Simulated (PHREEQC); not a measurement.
Dissolve 2.1 mmol/kgw Pb(NO3)2, 42 mmol/kgw H3AsO4 and 61 mmol/kgw NaH2PO4 at 25 °C. Closed to the air; pH follows from the charge balance.

Computed with PHREEQC (ion-association model, wateq4f.dat).

Question: Give the saturation index SI = log(IAP/K) of Pb3(AsO4)2 (Pb3(AsO4)2), Hxypyromorphite (Pb5(PO4)3OH), before anything precipitates. Which could form?

Answer: Pb3(AsO4)2 -5.34; Hxypyromorphite +0.92. Supersaturated: Hxypyromorphite. (pH 2.37.)

H3PO4, which wateq4f.dat lacks, is added to it with the constant of phreeqc.dat. The database has no phosphate complexes of Pb. The database has no arsenate complexes of Pb.

A positive SI says that a solid can form, not how fast.
